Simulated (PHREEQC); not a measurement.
Predominance of Ca at 25 °C: total Ca 3e-06 mol/kgw, in an inert sodium salt; pH is set by adding NaOH or an inert acid, and the ionic strength runs from 0.10 to 0.42 mol/kgw over the map. No CO2 enters from the air. The second axis is log10 of total P in mol/kgw; Ca is present as Ca, under 0.21 atm of O2. Solids allowed: Portlandite, Hydroxyapatite. Others were left out.  Each point names the form that holds most of the Ca.

Computed with PHREEQC (ion-association model, wateq4f.dat).

### Question
At log total P = -1.87, how does the predominant form change with pH (grid from 1 to 9, step 0.67)?

### Answer
Ca+2 at pH 1 to 8.33; CaPO4- at pH 9.

Phases and species missing from the database can't appear, and slow reactions may keep a real system off this map. H3PO4, which wateq4f.dat lacks, is added to it with the constant of phreeqc.dat.
